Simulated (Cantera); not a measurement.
Source: NASA polynomial tables (part measured, part estimated), evaluated in Cantera. Values are per mole of reaction as written; species without (g) are pure solids or liquids, kept so even where they would boil at 1 bar.

Task: Between 300 and 1848 K, where is each reaction favourable under standard conditions?
- 4 O3(g) + 9 Fe ⇌ 3 Fe3O4

Result: 
- 4 O3(g) + 9 Fe ⇌ 3 Fe3O4: ΔG° is -3698 kJ at 300 K and -2676 kJ at 1848 K; it stays negative (K > 1). ΔH° is -3986 kJ and ΔS° -709 J/K at 1848 K.
